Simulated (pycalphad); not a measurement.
Computed with pycalphad from the COST 507 light-alloy database (1999), at 1 atm. The database dates from 1999; later assessments differ in places, in temperatures and in the compounds included.

**Question.** How does the equilibrium phase assembly of Al-1.274Si-0.9545C (wt.%) change on cooling from 1850 K to 500 K?

**Answer.** 
| T (K) | phases above | phases below |
|---|---|---|
| 975.6 | AL4C3 + liquid | AL4C3 + AL8SIC7 + liquid |
| 931.7 | AL4C3 + AL8SIC7 + liquid | AL8SIC7 + liquid |
| 927.6 | AL8SIC7 + liquid | AL8SIC7 + fcc + liquid |
| 878.6 | AL8SIC7 + fcc + liquid | AL8SIC7 + fcc |
| 874.0 | AL8SIC7 + fcc | AL4SIC4 + AL8SIC7 + fcc |
| 817.4 | AL4SIC4 + AL8SIC7 + fcc | AL4SIC4 + fcc |
| 766.4 | AL4SIC4 + fcc | AL4SIC4 + diamond (Si) + fcc |
| 698 ± 1 | AL4SIC4 + diamond (Si) + fcc | AL8SIC7 + diamond (Si) + fcc |
Changes were sought between steps of 25 K, so a narrower field can be missed. At the top of the range, 1850 K, the alloy is not yet fully liquid: it holds liquid + AL4C3.

Database names, with the compositions (at.%) that they take in these runs: AL4C3: Al 57 C 43; AL8SIC7: Al 50 C 44 Si 6; AL4SIC4: Al 44 C 44 Si 11.
